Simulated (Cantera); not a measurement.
A perfectly stirred reactor is fed with 6.90 % C2H4, 25.9 % O2, 67.2 % N2, at 0.290 bar; it is adiabatic with a 498 K inlet, and is followed from long to short residence time, starting on the burning branch (τ in s: 0.024, 0.01, 0.0046, 0.002, 0.00089, 0.00039, 0.00017, 7.5e-05, 3.3e-05, 1.5e-05).

Cantera simulation using GRI-Mech 3.0 (53 species, 325 reactions); the numbers are that mechanism's predictions, not measurements. GRI-Mech 3.0 was tuned for natural gas; its chemistry of ethylene as a main component is partial and can be far from experiment.

x: mole fraction; the columns are a selection and need not sum to one.

```tsv
τ (s)	T (K)	x C2H4	x O2	x O	x CO	x CH2	x C2H6
0.024	2410	3.33e-6	0.0602	0.00724	0.0309	2.64e-7	<1e-12
0.010	2346	6.96e-6	0.0630	0.00922	0.0352	5.14e-7	<1e-12
0.0046	2265	1.32e-5	0.0654	0.0117	0.0397	8.80e-7	1.56e-12
0.0020	2173	2.71e-5	0.0677	0.0144	0.0441	1.58e-6	5.22e-12
0.00089	2092	5.72e-5	0.0700	0.0166	0.0478	2.91e-6	1.95e-11
0.00039	2022	0.000130	0.0730	0.0177	0.0521	5.80e-6	9.16e-11
0.00017	1958	0.000329	0.0785	0.0170	0.0591	1.27e-5	5.99e-10
7.5e-5	1873	?	?	?	?	?	?
3.3e-5	498	0.0690	0.259	<1e-12	<1e-12	<1e-12	<1e-12
1.5e-5	498	0.0690	0.259	<1e-12	<1e-12	<1e-12	<1e-12
```

### Question
Fill in the missing entries.

### Answer

- 7.5e-5, x C2H4: 0.00102
- 7.5e-5, x O2: 0.0910
- 7.5e-5, x O: 0.0129
- 7.5e-5, x CO: 0.0720
- 7.5e-5, x CH2: 3.07e-5
- 7.5e-5, x C2H6: 7.96e-9
